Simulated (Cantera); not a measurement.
**Dilute partial oxidation**

An isothermal, constant-pressure homogeneous reactor starts with C2H4 : O2 : N2 = 0.0027 : 0.0055 : 1 (molar parts), equivalence ratio 1.5, at 1023 K and 1.00 bar.

Detailed kinetics in Cantera: GRI-Mech 3.0 (53 species, 325 reactions). GRI-Mech 3.0 was tuned for natural gas; its chemistry of ethylene as a main component is partial and can be far from experiment.

| t (s) | x C2H4 | x O2 | x HCN | x N2O | x H | x CO2 |
|---|---|---|---|---|---|---|
| 0.000100 | 0.00268 | 0.00546 | <1e-12 | <1e-12 | <1e-12 | <1e-12 |
| 0.000221 | 0.00268 | 0.00546 | <1e-12 | <1e-12 | <1e-12 | <1e-12 |
| 0.000488 | 0.00268 | 0.00546 | <1e-12 | <1e-12 | <1e-12 | <1e-12 |
| 0.00108 | 0.00268 | 0.00546 | <1e-12 | <1e-12 | <1e-12 | <1e-12 |
| 0.00239 | 0.00268 | 0.00546 | <1e-12 | <1e-12 | <1e-12 | <1e-12 |
| 0.00527 | 0.00268 | 0.00546 | <1e-12 | <1e-12 | <1e-12 | <1e-12 |
| 0.0117 | 0.00268 | 0.00546 | <1e-12 | <1e-12 | <1e-12 | <1e-12 |
| 0.0257 | 0.00268 | 0.00546 | <1e-12 | <1e-12 | <1e-12 | <1e-12 |
| 0.0569 | 0.00268 | 0.00546 | <1e-12 | <1e-12 | <1e-12 | <1e-12 |
| 0.126 | 0.00268 | 0.00546 | <1e-12 | <1e-12 | 3.86e-12 | <1e-12 |
| 0.278 | 0.000687 | 0.00232 | 5.27e-10 | 1.29e-9 | 9.88e-7 | 0.000270 |
| 0.614 | 0.000153 | 0.00109 | 6.96e-10 | 3.16e-9 | 6.20e-7 | 0.000597 |
| 1.36 | 2.29e-5 | 0.000535 | 7.82e-10 | 6.13e-9 | 5.20e-7 | 0.000865 |
| 3.00 | 5.33e-6 | 0.000204 | 8.08e-10 | 8.95e-9 | 3.37e-7 | 0.00112 |
x: mole fraction; the columns are a selection and need not sum to one.

Equilibrium at this temperature and pressure: C2H4 <1e-12, O2 <1e-12, HCN 4.38e-10, N2O <1e-12, H 2.19e-10, CO2 0.00295 (gas phase only).
